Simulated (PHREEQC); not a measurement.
Part of a PHREEQC output (ion-association model, wateq4f.dat) (species under 1e-09 mol/kgw left out):

```
Initial solution 1.

-----------------------------Solution composition------------------------------

	Elements           Molality       Moles

	As(5)             3.200e-03   3.200e-03
	N(-3)             2.400e-01   2.400e-01
	Na                6.400e-03   6.400e-03

----------------------------Description of solution----------------------------

                                       pH  =  10.303      Charge balance
                                       pe  =   4.000
                        Activity of water  =   0.996
                 Ionic strength (mol/kgw)  =   1.318e-02
                       Mass of water (kg)  =   1.000e+00
                 Total alkalinity (eq/kg)  =   2.432e-01
                       Temperature (°C)  =  60.00
                  Electrical balance (eq)  =   7.691e-12
 Percent error, 100*(Cat-|An|)/(Cat+|An|)  =   0.00
                               Iterations  =   9
                                  Total H  = 1.117398e+02
                                  Total O  = 5.552112e+01

----------------------------Distribution of species----------------------------

                                               Log       Log       Log    mole V
   Species          Molality    Activity  Molality  Activity     Gamma  cm³/mol

   OH-             2.108e-03   1.856e-03    -2.676    -2.731    -0.055     (0)
   H2O             5.551e+01   9.957e-01     1.744    -0.002     0.000     18.32
As(5)         3.200e-03
   HAsO4-2         2.708e-03   1.646e-03    -2.567    -2.784    -0.216     (0)
   AsO4-3          4.906e-04   1.601e-04    -3.309    -3.796    -0.486     (0)
   H2AsO4-         1.171e-06   1.034e-06    -5.932    -5.986    -0.054     (0)
N(-3)         2.400e-01
   NH3             2.374e-01   2.374e-01    -0.625    -0.625     0.000     (0)
   NH4+            2.598e-03   2.294e-03    -2.585    -2.639    -0.054     (0)
Na            6.400e-03
   Na+             6.400e-03   5.660e-03    -2.194    -2.247    -0.053     (0)

------------------------------Saturation indices-------------------------------

  Phase               SI** log IAP   log K(333 K,   1 atm)

  As2O5(cr)       -35.36    -27.71    7.65  As2O5
  H2(g)           -28.61    -31.89   -3.29  H2
  H2O(g)           -0.70     -0.00    0.70  H2O
  NH3(g)           -1.77     -0.62    1.14  NH3
  O2(g)           -15.43    -18.49   -3.06  O2

**For a gas, SI = log10(fugacity). Fugacity = pressure * phi / 1 atm.
  For ideal gases, phi = 1.
```

Task: What share of the N does its main species hold, and what mean charge does dissolved N carry?

Result: NH3 holds 99 % of the N; over all its species the charge per N is 0.01.

This is a speciation only: nothing precipitates in the calculation. Species that the database lacks are ignored. Away from 25 °C the constants follow the database's enthalpies or fits; those with neither stay at their 25 °C values. Rows of some solids may be left out of the saturation table. The pe isn't typed and stays at its default of 4, so the indices of metals, sulfur and redox gases mean little. Solids whose constants lack an enthalpy keep their 25 °C log K in the table.
